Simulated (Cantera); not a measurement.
Input (Python, Cantera):

```python
import numpy as np
import cantera as ct

gas = ct.Solution("gri30.yaml")
gas.TPX = 1550, 760000, {'C2H4': 0.0095, 'O2': 0.018, 'N2': 1}
reactor = ct.IdealGasConstPressureReactor(gas, energy="off", clone=False)
net = ct.ReactorNet([reactor])
net.rtol, net.atol = 1e-08, 1e-18
show = ['C2H4', 'O2', 'H', 'NO', 'NO2', 'C2H']
times = np.geomspace(0.0001, 2, 14)

steps = ct.SolutionArray(gas, extra=["t"])
rows = []
print(f"{'t/s':>10s}{'T/K':>9s}{'P/Pa':>11s}" + "".join(f"{s:>11s}" for s in show))
for t in times:
    while net.time < t:
        t_next = net.step()
        steps.append(gas.state, t=t_next)
    rows.append([np.interp(t, steps.t, y) for y in (steps.T, steps.P, *steps(*show).X.T)])
    print(f"{t:10.3e}{rows[-1][0]:9.1f}{rows[-1][1]:11.4g}" + "".join(f"{x:11.3e}" for x in rows[-1][2:]))
rate = np.gradient(steps.T, steps.t)
print("integrator steps:", len(steps.t))
if steps.T.max() > steps.T[0] + 200:
    print(f"time of steepest temperature rise: {steps.t[rate.argmax()]:.4e} s")
gas.TPX = 1550, 760000, {'C2H4': 0.0095, 'O2': 0.018, 'N2': 1}
gas.equilibrate("TP")
print(f"equilibrium (TP): T = {gas.T:.1f} K  " + "  ".join(f"{s} {gas[s].X[0]:.3e}" for s in show))
```

It prints:

```
       t/s      T/K       P/Pa       C2H4         O2          H         NO        NO2        C2H
 1.000e-04   1550.0    7.6e+05  1.632e-04  3.503e-03  1.103e-04  1.199e-06  1.375e-09  6.749e-08
 2.142e-04   1550.0    7.6e+05  4.667e-05  1.803e-03  6.031e-05  1.422e-06  1.314e-09  1.599e-08
 4.589e-04   1550.0    7.6e+05  2.395e-05  9.398e-04  3.012e-05  1.453e-06  1.122e-09  4.189e-09
 9.830e-04   1550.0    7.6e+05  1.491e-05  4.901e-04  1.504e-05  1.388e-06  8.235e-10  1.404e-09
 2.106e-03   1550.0    7.6e+05  8.829e-06  2.496e-04  7.649e-06  1.296e-06  5.192e-10  5.711e-10
 4.511e-03   1550.0    7.6e+05  4.649e-06  1.213e-04  3.964e-06  1.211e-06  2.824e-10  2.592e-10
 9.663e-03   1550.0    7.6e+05  2.317e-06  5.473e-05  2.124e-06  1.139e-06  1.315e-10  1.268e-10
 2.070e-02   1550.0    7.6e+05  1.358e-06  2.116e-05  1.276e-06  1.071e-06  4.919e-11  7.089e-11
 4.434e-02   1550.0    7.6e+05  1.093e-06  5.432e-06  9.518e-07  9.861e-07  1.171e-11  4.958e-11
 9.498e-02   1550.0    7.6e+05  1.076e-06  4.645e-07  8.843e-07  8.498e-07  9.258e-13  4.299e-11
 2.035e-01   1550.0    7.6e+05  1.130e-06  2.445e-09  9.158e-07  6.148e-07  4.040e-14  4.104e-11
 4.358e-01   1550.0    7.6e+05  1.168e-06  3.525e-12  9.517e-07  3.081e-07  1.693e-14  3.944e-11
 9.336e-01   1550.0    7.6e+05  1.133e-06  3.286e-12  9.682e-07  1.153e-07  6.102e-15  3.740e-11
 2.000e+00   1550.0    7.6e+05  9.946e-07  3.245e-12  9.768e-07  9.134e-08  4.768e-15  3.279e-11
integrator steps: 2301
equilibrium (TP): T = 1550.0 K  C2H4 9.280e-18  O2 3.102e-12  H 1.019e-06  NO 6.619e-09  NO2 3.232e-16  C2H 2.955e-22
```

Cantera simulation using GRI-Mech 3.0 (53 species, 325 reactions); the numbers are that mechanism's predictions, not measurements. GRI-Mech 3.0 was tuned for natural gas; its chemistry of ethylene as a main component is partial and can be far from experiment. The temperature is held fixed by assumption; the heat of reaction is taken as removed at once.
